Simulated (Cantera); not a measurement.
A perfectly stirred reactor is fed with C2H4 : O2 : N2 = 1 : 2.5 : 9.4 (molar parts), equivalence ratio 1.2, at 1.01 bar; it is adiabatic with a 523 K inlet, and is followed from long to short residence time, starting on the burning branch (τ in s: 0.026, 0.013, 0.0064, 0.0032, 0.0016, 0.00079, 0.00039, 0.00019, 9.6e-05, 4.8e-05, 2.4e-05, 1.2e-05, 5.9e-06).

Cantera simulation using GRI-Mech 3.0 (53 species, 325 reactions); the numbers are that mechanism's predictions, not measurements. GRI-Mech 3.0 was tuned for natural gas; its chemistry of ethylene as a main component is partial and can be far from experiment.

Q: Predict: blow-out, bracketed by the residence times tried; x(C2H4) at τ = 26.0 ms; x(O2) at τ = 26.0 ms; x(CH3) at τ = 26.0 ms; x(C2H2) at τ = 26.0 ms; x(CH2O) at τ = 26.0 ms; x(C2H4) at τ = 0.390 ms; x(O2) at τ = 0.390 ms; x(CH3) at τ = 0.390 ms; x(C2H2) at τ = 0.390 ms; x(CH2O) at τ = 0.390 ms.

A: 
- blow-out, bracketed by the residence times tried = burning at 24.0 µs, out at 12.0 µs
- x(C2H4) at τ = 26.0 ms = 2.10e-6
- x(O2) at τ = 26.0 ms = 0.00280
- x(CH3) at τ = 26.0 ms = 9.80e-7
- x(C2H2) at τ = 26.0 ms = 6.45e-6
- x(CH2O) at τ = 26.0 ms = 4.41e-7
- x(C2H4) at τ = 0.390 ms = 6.61e-5
- x(O2) at τ = 0.390 ms = 0.0114
- x(CH3) at τ = 0.390 ms = 1.68e-5
- x(C2H2) at τ = 0.390 ms = 7.91e-5
- x(CH2O) at τ = 0.390 ms = 7.54e-6
